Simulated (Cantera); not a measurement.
Charge: 1 mol SiO₂, 7 mol CO, 0.63 mol N₂, 4.6 mol CH₄, at 1650 K and 63.0 mbar.

These are equilibrium values from Cantera (NASA tables, ideal gas, pure condensed phases), not measurements of a reactor. Candidate condensed phases: C, C₆H₆, C₇H₈, C₈H₁₈, H₂O, Si, SiC, SiO₂, Si₂N₂O, Si₃N₄; 151 gas species. Rates play no part.

Base state: H₂ 0.488, CO 0.476, N₂ 0.0333, SiO 0.00165, HCN 0.000352, H 0.000253, C₂H₂ (acetylene) 2.23e-5, CH₄ 2.00e-5 (mole fractions); condensed: C(graphite) + SiC(s).

Problem. What changes in the equilibrium state with this change: SiO₂ replaced by Cu₂O?

Solution. 
| species | before | after |
|---|---|---|
| H₂ | 0.488 | 0.515 |
| CO | 0.476 | 0.448 |
| N₂ | 0.0333 | 0.0351 |
| SiO | 0.00165 | 0 |
| Cu | 0 | 0.00129 |
| CH₄ | 2.00e-5 | 2.22e-5 |
| C₂H₂ (acetylene) | 2.23e-5 | 2.35e-5 |
| HCN | 0.000352 | 0.000371 |
| H | 0.000253 | 0.000260 |
| C(graphite), mol | 1.65 | 3.59 |
| SiC(s), mol | 0.969 | 0 |
| Cu(l), mol | 0 | 1.98 |
Further candidate phases: Cu, CuO, Cu(OH)₂, Cu₂O.

Problem. What changes in the equilibrium state with this change: temperature from 1650 K to 1048.15 K?

Solution. 
```tsv
species	before	after
H₂	0.488	0.545
CO	0.476	0.411
N₂	0.0333	0.0377
SiO	0.00165	<1e-9
H	0.000253	2.28e-8
C₂H₂ (acetylene)	2.23e-5	2.15e-9
CO₂	2.86e-6	0.00236
C(graphite), mol	1.65	4.67
SiC(s), mol	0.969	0
SiO₂(β-quartz), mol	0	1.00
```
